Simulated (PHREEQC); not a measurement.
Part of a PHREEQC output (ion-association model, wateq4f.dat) (species under 1e-09 mol/kgw left out):

```
Initial solution 1.

-----------------------------Solution composition------------------------------

	Elements           Molality       Moles

	F                 3.770e-02   3.770e-02
	K                 3.300e-02   3.300e-02
	S(6)              9.800e-04   9.800e-04

----------------------------Description of solution----------------------------

                                       pH  =   3.792      Charge balance
                                       pe  =   4.000
                        Activity of water  =   0.999
                 Ionic strength (mol/kgw)  =   3.397e-02
                       Mass of water (kg)  =   1.000e+00
                 Total alkalinity (eq/kg)  =  -6.660e-03
                       Temperature (°C)  =  20.00
                  Electrical balance (eq)  =  -4.524e-12
 Percent error, 100*(Cat-|An|)/(Cat+|An|)  =  -0.00
                               Iterations  =   8
                                  Total H  = 1.110191e+02
                                  Total O  = 5.551014e+01

----------------------------Distribution of species----------------------------

                                               Log       Log       Log    mole V
   Species          Molality    Activity  Molality  Activity     Gamma  cm³/mol

   H+              1.854e-04   1.614e-04    -3.732    -3.792    -0.060      0.00
   H2O             5.551e+01   9.988e-01     1.744    -0.001     0.000     18.05
F             3.770e-02
   F-              3.059e-02   2.563e-02    -1.514    -1.591    -0.077     (0)
   HF              5.629e-03   5.674e-03    -2.250    -2.246     0.003     (0)
   HF2-            6.387e-04   5.350e-04    -3.195    -3.272    -0.077     (0)
   H2F2            9.946e-05   1.002e-04    -4.002    -3.999     0.003     (0)
K             3.300e-02
   K+              3.291e-02   2.760e-02    -1.483    -1.559    -0.076     (0)
   KSO4-           9.443e-05   8.032e-05    -4.025    -4.095    -0.070     (0)
S(6)          9.800e-04
   SO4-2           8.780e-04   4.527e-04    -3.056    -3.344    -0.288     (0)
   KSO4-           9.443e-05   8.032e-05    -4.025    -4.095    -0.070     (0)
   HSO4-           7.556e-06   6.382e-06    -5.122    -5.195    -0.073     (0)

------------------------------Saturation indices-------------------------------

  Phase               SI** log IAP   log K(293 K,   1 atm)

  H2(g)           -15.58    -18.71   -3.13  H2
  H2O(g)           -1.64     -0.00    1.64  H2O
  O2(g)           -53.74    -56.60   -2.85  O2

**For a gas, SI = log10(fugacity). Fugacity = pressure * phi / 1 atm.
  For ideal gases, phi = 1.
```

Question: What share of the S does its main species hold, and what mean charge does dissolved S carry?

Answer: SO4-2 holds 90 % of the S; over all its species the charge per S is -1.90.

No solid was allowed to form. Species that the database lacks are ignored. Rows of some solids may be left out of the saturation table. The pe isn't typed and stays at its default of 4, so the indices of metals, sulfur and redox gases mean little.
